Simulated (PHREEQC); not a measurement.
Dissolve 0.037 mol/kgw NaH2PO4, 0.000455 mol/kgw Na2HPO4 and 0.018 mol/kgw KCl at 70 °C. Closed to the air; pH follows from the charge balance.

All values are PHREEQC results (ion-association model, phreeqc.dat), not measurements.

Problem. Give the saturation index SI = log(IAP/K) of Sylvite (KCl), Halite (NaCl), before anything precipitates. Which could form?

Solution. Sylvite -4.79; Halite -4.96. All of them are undersaturated. (pH 4.97.)

At this temperature some constants are extrapolated from 25 °C, and those without enthalpy data are left unchanged.

A positive SI says that a solid can form, not how fast.
